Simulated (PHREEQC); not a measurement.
PHREEQC input (ion-association model, phreeqc.dat):

```
SOLUTION 1
  temp 90
  units mmol/kgw
  pH 7 charge
  Cl 36
  Mg 18
END
```

Output:

```
Initial solution 1.

-----------------------------Solution composition------------------------------

	Elements           Molality       Moles

	Cl                3.600e-02   3.600e-02
	Mg                1.800e-02   1.800e-02

----------------------------Description of solution----------------------------

                                       pH  =   5.701      Charge balance
                                       pe  =   4.000
    Specific Conductance (µS/cm,  90°C)  = 10509
                        Density (g/cm³)  =   0.96678
                               Volume (L)  =   1.03613
                        Activity of water  =   0.999
                 Ionic strength (mol/kgw)  =   5.400e-02
                       Mass of water (kg)  =   1.000e+00
                 Total alkalinity (eq/kg)  =   4.301e-13
                       Temperature (°C)  =  90.00
                  Electrical balance (eq)  =   7.063e-11
 Percent error, 100*(Cat-|An|)/(Cat+|An|)  =   0.00
                               Iterations  =   5
                                  Total H  = 1.110124e+02
                                  Total O  = 5.550622e+01

----------------------------Distribution of species----------------------------

                                               Log       Log       Log    mole V
   Species          Molality    Activity  Molality  Activity     Gamma  cm³/mol

   H+              2.391e-06   1.991e-06    -5.621    -5.701    -0.079      0.00
   OH-             2.525e-07   1.975e-07    -6.598    -6.704    -0.107     -4.79
   H2O             5.551e+01   9.991e-01     1.744    -0.000     0.000     18.66
Cl            3.600e-02
   Cl-             3.600e-02   2.829e-02    -1.444    -1.548    -0.105     17.18
H(0)          3.259e-23
   H2              1.629e-23   1.650e-23   -22.788   -22.783     0.005     28.57
Mg            1.800e-02
   Mg+2            1.800e-02   7.708e-03    -1.745    -2.113    -0.368    -23.73
   MgOH+           2.138e-06   1.739e-06    -5.670    -5.760    -0.090     (0)
O(0)          5.039e-30
   O2              2.520e-30   2.551e-30   -29.599   -29.593     0.005     33.54

------------------------------Saturation indices-------------------------------

  Phase               SI** log IAP   log K(363 K,   1 atm)

  H2(g)           -19.67    -22.78   -3.12  H2
  H2O(g)           -0.16     -0.00    0.16  H2O
  O2(g)           -26.48    -29.59   -3.11  O2

**For a gas, SI = log10(fugacity). Fugacity = pressure * phi / 1 atm.
  For ideal gases, phi = 1.
```

Precipitation was switched off in this run. Constants without temperature data keep their 25 °C values here. Rows of some solids may be left out of the saturation table. The pe isn't typed and stays at its default of 4, so the indices of metals, sulfur and redox gases mean little. Solids whose constants lack an enthalpy keep their 25 °C log K in the table.
